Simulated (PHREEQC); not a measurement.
Part of a PHREEQC output (ion-association model, phreeqc.dat) (species under 1e-09 mol/kgw left out):

```
Initial solution 1.

-----------------------------Solution composition------------------------------

	Elements           Molality       Moles

	F                 1.816e-01   1.816e-01
	P                 9.700e-03   9.700e-03
	Si                2.600e-04   2.600e-04

----------------------------Description of solution----------------------------

                                       pH  =   1.818      Charge balance
                                       pe  =   4.000
    Specific Conductance (µS/cm,  25°C)  = 5933
                        Density (g/cm³)  =   0.99908
                               Volume (L)  =   1.00551
                        Activity of water  =   0.997
                 Ionic strength (mol/kgw)  =   1.725e-02
                       Mass of water (kg)  =   1.000e+00
                 Total alkalinity (eq/kg)  =  -1.913e-01
                       Temperature (°C)  =  25.00
                  Electrical balance (eq)  =  -2.743e-13
 Percent error, 100*(Cat-|An|)/(Cat+|An|)  =  -0.00
                               Iterations  =  19
                                  Total H  = 1.112221e+02
                                  Total O  = 5.554502e+01

----------------------------Distribution of species----------------------------

                                               Log       Log       Log    mole V
   Species          Molality    Activity  Molality  Activity     Gamma  cm³/mol

   H+              1.699e-02   1.520e-02    -1.770    -1.818    -0.048      0.00
   H2O             5.551e+01   9.966e-01     1.744    -0.001     0.000     18.07
F             1.816e-01
   HF              1.617e-01   1.624e-01    -0.791    -0.789     0.002     12.50
   F-              8.144e-03   7.123e-03    -2.089    -2.147    -0.058     -1.22
   HF2-            5.055e-03   4.438e-03    -2.296    -2.353    -0.057     22.15
   SiF6-2          2.600e-04   1.565e-04    -3.585    -3.805    -0.220     42.95
P             9.700e-03
   H3PO4           6.431e-03   6.457e-03    -2.192    -2.190     0.002     47.41
   H2PO4-          3.269e-03   2.885e-03    -2.486    -2.540    -0.054     33.32
   HPO4-2          1.957e-08   1.178e-08    -7.708    -7.929    -0.220      7.09
Si            2.600e-04
   SiF6-2          2.600e-04   1.565e-04    -3.585    -3.805    -0.220     42.95

------------------------------Saturation indices-------------------------------

  Phase               SI** log IAP   log K(298 K,   1 atm)

  Chalcedony      -10.28    -13.83   -3.55  SiO2
  H2(g)           -11.69    -14.79   -3.10  H2
  H2O(g)           -1.50     -0.00    1.50  H2O
  O2(g)           -59.92    -62.81   -2.89  O2
  Quartz           -9.85    -13.83   -3.98  SiO2
  SiO2(a)         -11.12    -13.83   -2.71  SiO2

**For a gas, SI = log10(fugacity). Fugacity = pressure * phi / 1 atm.
  For ideal gases, phi = 1.
```

### Question
What share of the P does its main species hold, and what mean charge does dissolved P carry?

### Answer
H3PO4 holds 66 % of the P; over all its species the charge per P is -0.34.

This is a speciation only: nothing precipitates in the calculation. SiF6-2 is the database's only silicon fluoride. Rows of some solids may be left out of the saturation table. The pe isn't typed and stays at its default of 4, so the indices of metals, sulfur and redox gases mean little. The printed conductance leaves out ions that have no diffusion coefficient in the database.
